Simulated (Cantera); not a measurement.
Predominance diagram of Mg at 1350 K against the partial pressures of O2 and Cl2 (log10, bar). Source: NASA polynomial tables (part measured, part estimated), evaluated in Cantera. Candidates: Mg(l), MgCl2(l), MgO(s). Only these pure phases compete in this equilibrium. Not in the tables: oxide halides.

```
log p(Cl2) \ log p(O2)
        columns: -26, -24.2, -22.4, -20.6, -18.8, -17, -15.2, -13.4, -11.6, -9.8, -8, -6.2, -4.4, -2.6, -0.8, 1
      0  A A A A A A A A A A A A A A A B
   -4.1  A A A A A A A A A A B B B B B B
   -8.2  A A A A A B B B B B B B B B B B
  -12.4  A B B B B B B B B B B B B B B B
  -16.5  B B B B B B B B B B B B B B B B
  -20.6  B B B B B B B B B B B B B B B B
  -24.8  B B B B B B B B B B B B B B B B
  -28.9  B B B B B B B B B B B B B B B B
    -33  B B B B B B B B B B B B B B B B
```

A: MgCl2(l); B: MgO(s).
